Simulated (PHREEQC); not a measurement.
Part of a PHREEQC output (ion-association model, phreeqc.dat) (species under 1e-09 mol/kgw left out):

```
Initial solution 1.

-----------------------------Solution composition------------------------------

	Elements           Molality       Moles

	B                 1.240e-02   1.240e-02
	K                 1.000e-01   1.000e-01
	Na                6.200e-03   6.200e-03
	P                 1.000e-01   1.000e-01

----------------------------Description of solution----------------------------

                                       pH  =   5.680      Charge balance
                                       pe  =   4.000
    Specific Conductance (µS/cm,  20°C)  = 8182
                        Density (g/cm³)  =   1.00806
                               Volume (L)  =   1.00640
                        Activity of water  =   0.996
                 Ionic strength (mol/kgw)  =   1.116e-01
                       Mass of water (kg)  =   1.000e+00
                 Total alkalinity (eq/kg)  =   6.200e-03
                       Temperature (°C)  =  20.00
                  Electrical balance (eq)  =  -2.056e-12
 Percent error, 100*(Cat-|An|)/(Cat+|An|)  =  -0.00
                               Iterations  =  10
                                  Total H  = 1.112434e+02
                                  Total O  = 5.594342e+01

----------------------------Distribution of species----------------------------

                                               Log       Log       Log    mole V
   Species          Molality    Activity  Molality  Activity     Gamma  cm³/mol

   H+              2.542e-06   2.090e-06    -5.595    -5.680    -0.085      0.00
   OH-             4.323e-09   3.264e-09    -8.364    -8.486    -0.122     -3.94
   H2O             5.551e+01   9.963e-01     1.744    -0.002     0.000     18.05
B             1.240e-02
   H3BO3           1.240e-02   1.272e-02    -1.907    -1.896     0.011     38.83
   H2BO3-          4.109e-06   3.192e-06    -5.386    -5.496    -0.110     (0)
K             1.000e-01
   K+              9.960e-02   7.547e-02    -1.002    -1.122    -0.120      9.08
   KHPO4-          3.984e-04   3.120e-04    -3.400    -3.506    -0.106     38.88
Na            6.200e-03
   Na+             6.175e-03   4.819e-03    -2.209    -2.317    -0.108     -1.34
   NaHPO4-         2.544e-05   1.992e-05    -4.594    -4.701    -0.106     41.10
P             1.000e-01
   H2PO4-          9.376e-02   7.342e-02    -1.028    -1.134    -0.106     33.71
   HPO4-2          5.795e-03   2.120e-03    -2.237    -2.674    -0.437      7.94
   KHPO4-          3.984e-04   3.120e-04    -3.400    -3.506    -0.106     38.88
   NaHPO4-         2.544e-05   1.992e-05    -4.594    -4.701    -0.106     41.10
   H3PO4           2.072e-05   2.126e-05    -4.684    -4.672     0.011     47.12
   PO4-3           4.716e-09   4.131e-10    -8.326    -9.384    -1.057    -20.46

------------------------------Saturation indices-------------------------------

  Phase               SI** log IAP   log K(293 K,   1 atm)

  H2(g)           -19.40    -22.49   -3.09  H2
  H2O(g)           -1.64     -0.00    1.63  H2O
  O2(g)           -46.19    -49.05   -2.85  O2

**For a gas, SI = log10(fugacity). Fugacity = pressure * phi / 1 atm.
  For ideal gases, phi = 1.
```

### Question
What share of the P does its main species hold, and what mean charge does dissolved P carry?

### Answer
H2PO4- holds 94 % of the P; over all its species the charge per P is -1.06.

This is a speciation only: nothing precipitates in the calculation. Rows of some solids may be left out of the saturation table. The pe isn't typed and stays at its default of 4, so the indices of metals, sulfur and redox gases mean little.
